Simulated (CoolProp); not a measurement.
A single-stage vapour-compression cycle with 1-butene: evaporating at 253.15 K (dew point), condensing at 275.15 K (bubble point), superheat 2 K, subcooling 2 K, compressor efficiency 0.9, no pressure losses. Each further row changes one setting.

Model: reference Helmholtz-energy equation of state, Lemmon 2005, in CoolProp. It is a short technical equation, of lower accuracy than the large ones.

| case | cooling COP | pressure ratio | discharge temperature (K) | refrigerating effect (kJ/kg) | volumetric capacity (kJ/m³) |
|---|---|---|---|---|---|
| as stated | 9.75 | 2.41 | 283.9 | 365 | 570 |
| evaporating temperature 258.15 K | 13.1 | 1.94 | 282.0 | 371 | 708 |
| condensing temperature 270.15 K | 12.8 | 2.00 | 277.7 | 375 | 587 |
| subcooling 7 K | 10.0 | 2.41 | 283.9 | 375 | 587 |
| superheat 12 K | 9.71 | 2.41 | 294.0 | 379 | 568 |
| compressor efficiency 0.8 | 8.66 | 2.41 | 286.9 | 365 | 570 |
